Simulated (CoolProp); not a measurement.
A single-stage vapour-compression cycle with the fluid: evaporating at 230.15 K (dew point), condensing at 300.15 K (bubble point), superheat 2 K, subcooling 2 K, compressor efficiency 0.9, no pressure losses. The same conditions are run with several fluids, on thermodynamics alone (safety and materials aside).

Values from CoolProp's reference Helmholtz-energy equation of state of each fluid (R1234ze(E): Thol 2016; isobutane: Bücker 2006; fluoroethane (R161): Wu 2012; C3F8 (R218): Lemmon 2006; isobutene: Lemmon 2005; R227EA: Lemmon 2016).

| fluid | cooling COP | pressure ratio | discharge temperature (K) | refrigerating effect (kJ/kg) | volumetric capacity (kJ/m³) |
|---|---|---|---|---|---|
| R1234ze(E) | 2.10 | 17.0 | 311.5 | 122 | 228 |
| isobutane | 2.19 | 15.1 | 311.1 | 241 | 181 |
| fluoroethane (R161) | 2.22 | 12.5 | 351.6 | 290 | 582 |
| C3F8 (R218) | 1.41 | 12.1 | 300.2 | 37.2 | 287 |
| isobutene | 2.26 | 16.9 | 320.2 | 275 | 155 |
| R227EA | 1.85 | 17.8 | 300.1 | 69.3 | 169 |

The compression ends wet for: C3F8 (R218); R227EA.
